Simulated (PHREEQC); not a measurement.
Part of a PHREEQC output (ion-association model, phreeqc.dat) (species under 1e-09 mol/kgw left out):

```
Initial solution 1.

-----------------------------Solution composition------------------------------

	Elements           Molality       Moles

	Br                2.080e-01   2.080e-01
	Cl                5.800e-01   5.800e-01
	K                 1.500e-01   1.500e-01
	Li                5.800e-02   5.800e-02
	Mn(2)             2.900e-01   2.900e-01

----------------------------Description of solution----------------------------

                                       pH  =   5.950      Charge balance
                                       pe  =   4.000
    Specific Conductance (µS/cm,  25°C)  = 51348
                        Density (g/cm³)  =   1.04283
                               Volume (L)  =   1.01588
                        Activity of water  =   0.980
                 Ionic strength (mol/kgw)  =   8.974e-01
                       Mass of water (kg)  =   1.000e+00
                 Total alkalinity (eq/kg)  =   2.642e-15
                       Temperature (°C)  =  25.00
                  Electrical balance (eq)  =  -1.492e-11
 Percent error, 100*(Cat-|An|)/(Cat+|An|)  =  -0.00
                               Iterations  =   5
                                  Total H  = 1.110124e+02
                                  Total O  = 5.550622e+01

----------------------------Distribution of species----------------------------

                                               Log       Log       Log    mole V
   Species          Molality    Activity  Molality  Activity     Gamma  cm³/mol

   H+              1.505e-06   1.123e-06    -5.823    -5.950    -0.127      0.00
   OH-             1.504e-08   8.832e-09    -7.823    -8.054    -0.231     -2.27
   H2O             5.551e+01   9.797e-01     1.744    -0.009     0.000     18.07
Br            2.080e-01
   Br-             2.080e-01   1.170e-01    -0.682    -0.932    -0.250     25.33
Cl            5.800e-01
   Cl-             4.856e-01   2.983e-01    -0.314    -0.525    -0.212     18.90
   MnCl+           8.071e-02   5.223e-02    -1.093    -1.282    -0.189     -2.77
   MnCl2           5.532e-03   6.801e-03    -2.257    -2.167     0.090     85.89
   MnCl3-          8.636e-04   5.588e-04    -3.064    -3.253    -0.189     46.48
K             1.500e-01
   K+              1.500e-01   9.084e-02    -0.824    -1.042    -0.218      9.79
Li            5.800e-02
   Li+             5.800e-02   3.935e-02    -1.237    -1.405    -0.169     -0.61
Mn(2)         2.900e-01
   Mn+2            2.029e-01   4.297e-02    -0.693    -1.367    -0.674    -16.07
   MnCl+           8.071e-02   5.223e-02    -1.093    -1.282    -0.189     -2.77
   MnCl2           5.532e-03   6.801e-03    -2.257    -2.167     0.090     85.89
   MnCl3-          8.636e-04   5.588e-04    -3.064    -3.253    -0.189     46.48
   MnOH+           1.490e-06   9.639e-07    -5.827    -6.016    -0.189     (0)

------------------------------Saturation indices-------------------------------

  Phase               SI** log IAP   log K(298 K,   1 atm)

  H2(g)           -19.95    -23.05   -3.10  H2
  H2O(g)           -1.51     -0.01    1.50  H2O
  Hausmannite      -9.57     51.46   61.03  Mn3O4
  Manganite        -4.88     20.46   25.34  MnOOH
  O2(g)           -43.41    -46.30   -2.89  O2
  Pyrochroite      -4.69     10.51   15.20  Mn(OH)2
  Pyrolusite      -10.97     30.41   41.38  MnO2:H2O
  Sylvite          -2.47     -1.57    0.90  KCl

**For a gas, SI = log10(fugacity). Fugacity = pressure * phi / 1 atm.
  For ideal gases, phi = 1.
```

Problem. What share of the Mn does its main species hold, and what mean charge does dissolved Mn carry?

Solution. Mn+2 holds 70 % of the Mn; over all its species the charge per Mn is 1.67.

This is a speciation only: nothing precipitates in the calculation. Ionic strength above about 0.7 mol/kgw puts this run outside the model's range. Rows of some solids may be left out of the saturation table. The pe isn't typed and stays at its default of 4, so the indices of metals, sulfur and redox gases mean little. The printed conductance leaves out ions that have no diffusion coefficient in the database.
